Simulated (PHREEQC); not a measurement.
0.78 g of hydrous ferric oxide (600 m²/g; 0.2 weak and 0.005 strong sites per Fe, Dzombak-Morel constants, diffuse double layer) in 1 kg of water with 0.1 mol/kgw of an inert sodium salt and 9.6e-06 mol CdCl2, at 25 °C; the pH is set by adding NaOH or the inert anion's acid. Oxygen alone is held at its pressure in air (log pO2 = -0.68). CO2 from the air is kept out. Nothing may precipitate in this run.

The series has 17 steps of pH, from 3 to 11.

Equilibrium calculation in PHREEQC: ion-association model, wateq4f.dat.

### Question
Near which pH is half of the Cd sorbed, and on which side is more sorbed?

### Answer
Near pH 6.1, with more sorbed at higher pH.

Species that the database lacks are ignored. The oxide is taken as insoluble; below pH 4 it would dissolve.
